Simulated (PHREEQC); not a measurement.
PHREEQC input (ion-association model, phreeqc.dat):

```
SOLUTION 1
  temp 30
  units mol/kgw
  pH 7 charge
  Cl 0.24
  S(6) 0.069
  Zn 0.069
END
```

Output:

```
Initial solution 1.

-----------------------------Solution composition------------------------------

	Elements           Molality       Moles

	Cl                2.400e-01   2.400e-01
	S(6)              6.900e-02   6.900e-02
	Zn                6.900e-02   6.900e-02

----------------------------Description of solution----------------------------

                                       pH  =   0.836      Charge balance
                                       pe  =   4.000
    Specific Conductance (µS/cm,  30°C)  = 75227
                        Density (g/cm³)  =   1.00999
                               Volume (L)  =   1.00980
                        Activity of water  =   0.991
                 Ionic strength (mol/kgw)  =   3.631e-01
                       Mass of water (kg)  =   1.000e+00
                 Total alkalinity (eq/kg)  =  -2.400e-01
                       Temperature (°C)  =  30.00
                  Electrical balance (eq)  =   3.449e-14
 Percent error, 100*(Cat-|An|)/(Cat+|An|)  =   0.00
                               Iterations  =  11
                                  Total H  = 1.112524e+02
                                  Total O  = 5.578222e+01

----------------------------Distribution of species----------------------------

                                               Log       Log       Log    mole V
   Species          Molality    Activity  Molality  Activity     Gamma  cm³/mol

   H+              1.886e-01   1.460e-01    -0.724    -0.836    -0.111      0.00
   OH-             1.518e-13   9.962e-14   -12.819   -13.002    -0.183     -2.99
   H2O             5.551e+01   9.907e-01     1.744    -0.004     0.000     18.09
Cl            2.400e-01
   Cl-             2.278e-01   1.526e-01    -0.643    -0.817    -0.174     18.73
   ZnCl+           9.321e-03   6.261e-03    -2.031    -2.203    -0.173    -10.40
   ZnCl2           9.382e-04   1.020e-03    -3.028    -2.991     0.036     92.92
   ZnCl3-          2.677e-04   1.798e-04    -3.572    -3.745    -0.173     15.16
   ZnCl4-2         5.994e-05   1.430e-05    -4.222    -4.845    -0.623    149.27
   ZnOHCl          3.870e-10   4.208e-10    -9.412    -9.376     0.036     (0)
H(0)          2.643e-13
   H2              1.322e-13   1.437e-13   -12.879   -12.843     0.036     28.60
O(0)          0.000e+00
   O2              0.000e+00   0.000e+00   -65.152   -65.116     0.036     30.77
S(6)          6.900e-02
   HSO4-           5.136e-02   3.743e-02    -1.289    -1.427    -0.137     41.10
   SO4-2           1.023e-02   2.359e-03    -1.990    -2.627    -0.637     17.32
   ZnSO4           6.485e-03   7.051e-03    -2.188    -2.152     0.036     20.97
   Zn(SO4)2-2      4.616e-04   1.302e-04    -3.336    -3.885    -0.550     -4.69
Zn            6.900e-02
   Zn+2            5.147e-02   1.227e-02    -1.288    -1.911    -0.623    -24.57
   ZnCl+           9.321e-03   6.261e-03    -2.031    -2.203    -0.173    -10.40
   ZnSO4           6.485e-03   7.051e-03    -2.188    -2.152     0.036     20.97
   ZnCl2           9.382e-04   1.020e-03    -3.028    -2.991     0.036     92.92
   Zn(SO4)2-2      4.616e-04   1.302e-04    -3.336    -3.885    -0.550     -4.69
   ZnCl3-          2.677e-04   1.798e-04    -3.572    -3.745    -0.173     15.16
   ZnCl4-2         5.994e-05   1.430e-05    -4.222    -4.845    -0.623    149.27
   ZnOHCl          3.870e-10   4.208e-10    -9.412    -9.376     0.036     (0)
   ZnOH+           1.820e-10   1.326e-10    -9.740    -9.877    -0.137     (0)
   Zn(OH)2         6.545e-18   7.116e-18   -17.184   -17.148     0.036     (0)
   Zn(OH)3-        2.095e-28   1.527e-28   -27.679   -27.816    -0.137     (0)
   Zn(OH)4-2       5.822e-40   1.642e-40   -39.235   -39.785    -0.550     (0)

------------------------------Saturation indices-------------------------------

  Phase               SI** log IAP   log K(303 K,   1 atm)

  H2(g)            -9.73    -12.84   -3.11  H2
  H2O(g)           -1.38     -0.00    1.38  H2O
  O2(g)           -62.19    -65.12   -2.93  O2
  Zn(OH)2(e)      -11.75     -0.25   11.50  Zn(OH)2

**For a gas, SI = log10(fugacity). Fugacity = pressure * phi / 1 atm.
  For ideal gases, phi = 1.
```

This is a speciation only: nothing precipitates in the calculation. Rows of some solids may be left out of the saturation table. The pe isn't typed and stays at its default of 4, so the indices of metals, sulfur and redox gases mean little.
